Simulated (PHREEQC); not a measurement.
Solution (25 °C): 0.27 mol/kgw NaHCO3 and 0.059 mol/kgw Na2HPO4. Closed to the air; pH follows from the charge balance.

Computed with PHREEQC (ion-association model, phreeqc.dat).

Each row changes one thing in this solution. Precipitation was switched off in this run.

```tsv
case	pH	ionic strength (mol/kgw)	Na+ (mol/kgw)
as made	7.93	0.405	0.354
Na2HPO4 from 0.059 to 0.0295 mol/kgw	[?]	0.329	0.302
NaHCO3 from 0.27 to 0.54 mol/kgw	7.79	0.625	0.576
NaHCO3 left out	9.20	0.170	[?]
0.012 mol/kgw NaCl added	7.92	[?]	0.365
diluted 2-fold with water	[?]	0.210	0.183
Na2HPO4 left out	7.88	[?]	0.250
```

What belongs in the gaps?


- Na2HPO4 from 0.059 to 0.0295 mol/kgw, pH: 7.91
- NaHCO3 left out, Na+ (mol/kgw): 0.114
- 0.012 mol/kgw NaCl added, ionic strength (mol/kgw): 0.416
- diluted 2-fold with water, pH: 8.05
- Na2HPO4 left out, ionic strength (mol/kgw): 0.252
